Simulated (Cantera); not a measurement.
Source: NASA polynomial tables (part measured, part estimated), evaluated in Cantera. Values are per mole of reaction as written; species without (g) are pure solids or liquids, kept so even where they would boil at 1 bar.

3 N2(g) + 2 AlCl3 + 12 H2(g) → 2 Al(g) + 6 NH4Cl, with ΔH° = 183.2 kJ and ΔS° = -1462.9 J/K at 300 K.

Task: How far is the shortcut ΔG° ≈ ΔH°(300 K) − T·ΔS°(300 K) from the full temperature-dependent value at 350, 375, 400, 425, 450, 475 K?

Result: 
```json
[
 {"T (K)": "350", "shortcut (kJ)": "695.3", "full (kJ)": "695.4", "difference (kJ)": "-0.2", "difference in log10 K": "0.02", "condensed phases": "AlCl3(s), NH4Cl(s)"},
 {"T (K)": "375", "shortcut (kJ)": "731.8", "full (kJ)": "732.1", "difference (kJ)": "-0.3", "difference in log10 K": "0.04", "condensed phases": "AlCl3(s), NH4Cl(s)"},
 {"T (K)": "400", "shortcut (kJ)": "768.4", "full (kJ)": "768.9", "difference (kJ)": "-0.4", "difference in log10 K": "0.06", "condensed phases": "AlCl3(s), NH4Cl(s)"},
 {"T (K)": "425", "shortcut (kJ)": "805.0", "full (kJ)": "805.5", "difference (kJ)": "-0.6", "difference in log10 K": "0.07", "condensed phases": "AlCl3(s), NH4Cl(s)"},
 {"T (K)": "450", "shortcut (kJ)": "841.6", "full (kJ)": "842.2", "difference (kJ)": "-0.6", "difference in log10 K": "0.07", "condensed phases": "AlCl3(s), NH4Cl(s)"},
 {"T (K)": "475", "shortcut (kJ)": "878.1", "full (kJ)": "879.3", "difference (kJ)": "-1.2", "difference in log10 K": "0.13", "condensed phases": "AlCl3(l), NH4Cl(s)"}
]
```
The shortcut ignores heat capacities and the phase changes listed.
